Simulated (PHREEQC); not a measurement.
PHREEQC input (ion-association model, wateq4f.dat):

```
SOLUTION_MASTER_SPECIES
  Tma  Tma+  0  Tma  74.145  # tetramethylammonium, taken as a free cation
SOLUTION_SPECIES
  Tma+ = Tma+
    -log_k 0
    -gamma 4.0 0
SOLUTION 1
  temp 65
  units mol/kgw
  pH 7 charge
  F 0.05243
  Tma 0.048
  Si 0.00058
SOLUTION 2
  temp 65
  units mol/kgw
  pH 7 charge
  Tma 0.23
END
SELECTED_OUTPUT 1
  -reset false
  -pH true
  -pe true
  -ionic_strength true
  -water true
  -totals F Si Tma
  -molalities H+ F- H4SiO4 H3SiO4- H2SiO4-2 O2 OH- SiF6-2 HF HF2-
    H2F2 Tma+
  -saturation_indices SiO2(a)
PRINT
  -reset false
MIX 1
  1 1
  2 0
EQUILIBRIUM_PHASES 1
  O2(g) -0.68 10
END
# ... the last block is repeated for the other 10 points of share of solution B
```

Selected output (columns that matter, 11 of 11 rows; share of solution B added in front):

```
share of solution B	pH	mu	F	Si	Tma	m_H+	m_F-	m_H4SiO4	m_H3SiO4-	m_H2SiO4-2	m_OH-	m_SiF6-2	m_HF	si_SiO2(a)
0	4.817	0.04857	0.05243	0.00058	0.048	1.8033e-05	0.046537	2.8152e-05	1.0176e-09	6.376e-17	9.8478e-09	0.00055185	0.0018237	-2.1224
0.1	11.077	0.066253	0.047185	0.00052198	0.066197	1.0063e-11	0.047185	6.7654e-06	0.00045931	5.59e-05	0.018441	1.2228e-29	9.8284e-10	-2.7394
0.2	11.423	0.084499	0.041942	0.00046398	0.084396	4.5938e-12	0.041942	2.3226e-06	0.00035935	0.00010231	0.04189	8.0558e-32	3.8275e-10	-3.2013
0.3	11.608	0.10272	0.0367	0.00040598	0.1026	3.0342e-12	0.0367	1.1487e-06	0.00027824	0.00012659	0.065365	3.1062e-33	2.136e-10	-3.5047
0.4	11.734	0.12093	0.031457	0.00034799	0.1208	2.2904e-12	0.031457	6.4451e-07	0.00021296	0.00013438	0.088857	2.076e-34	1.3403e-10	-3.7533
0.5	11.829	0.13913	0.026214	0.00028999	0.139	1.8526e-12	0.026214	3.8121e-07	0.00015985	0.00012976	0.11236	1.6447e-35	8.7905e-11	-3.979
0.6	11.906	0.15731	0.020972	0.00023199	0.1572	1.5631e-12	0.020972	2.2811e-07	0.00011609	0.00011568	0.13588	1.2309e-36	5.7875e-11	-4.1997
0.7	11.97	0.17549	0.015729	0.000174	0.1754	1.3566e-12	0.015729	1.3281e-07	7.9583e-05	9.4281e-05	0.1594	6.8589e-38	3.6824e-11	-4.4323
0.8	12.024	0.19367	0.010486	0.000116	0.1936	1.2016e-12	0.010486	7.0689e-08	4.8793e-05	6.7135e-05	0.18293	1.8791e-39	2.1289e-11	-4.7038
0.9	12.073	0.21183	0.005243	5.8e-05	0.2118	1.0807e-12	0.005243	2.8847e-08	2.2559e-05	3.5412e-05	0.20646	0	9.386e-12	-5.0907
1	12.115	0.23	0	0	0.23	9.8358e-13	0	0	0	0	0.23	0	0	-1000
```

(CH3)4N+ isn't in the database: it is added as a free cation with an ion size of 4 Å. At this temperature some constants are extrapolated from 25 °C, and those without enthalpy data are left unchanged. SiF6-2 is the database's only silicon fluoride.
